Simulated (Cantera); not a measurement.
Cantera with NASA thermochemical tables; ideal gases at 1 bar, condensed phases pure. Values are per mole of reaction as written; species without (g) are pure solids or liquids, kept so even where they would boil at 1 bar.

Q: Between 1025 and 1375 K, where is each reaction favourable under standard conditions?
- N2O(g) + 3 SrO ⇌ 3 Sr + 2 NO2(g)

A: 
- N2O(g) + 3 SrO ⇌ 3 Sr + 2 NO2(g): ΔG° is 1510 kJ at 1025 K and 1421 kJ at 1375 K; it stays positive (K < 1). ΔH° is 1768 kJ and ΔS° 253 J/K at 1375 K.
